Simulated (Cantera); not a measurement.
A closed system holds: 1 mol TiN, 0.25 mol H2O, 2.7 mol N2, at 1175 K and 7.50 Torr.

Cantera equilibrium calculation (NASA polynomials, part measured and part estimated; ideal gas, pure solids and liquids). Candidate condensed phases: H2O, Ti, TiN, TiO, TiO2, Ti2O3, Ti3O5, Ti4O7; 27 gas species. Mutual solubility and eutectic melting of coexisting phases are not modelled. TiN: taken at fixed stoichiometry. Condensed phases not in the tables: Magnéli phases beyond Ti4O7. Rates play no part.

Task: What is the equilibrium state?

Result: 
```
Property                                  Value
-----------------------------------  ----------
x(N2)                                     0.917
x(H2)                                    0.0827
x(H2O)                                  1.72e-5
n(TiN(s))                             0.857 mol
n(Ti4O7(s))                          0.0357 mol
gas amount                            3.021 mol
log10 activity of Ti3O5(s) (absent)       -0.06
log10 activity of Ti2O3(s) (absent)       -0.34
log10 activity of Ti(β) (absent)          -9.06
```
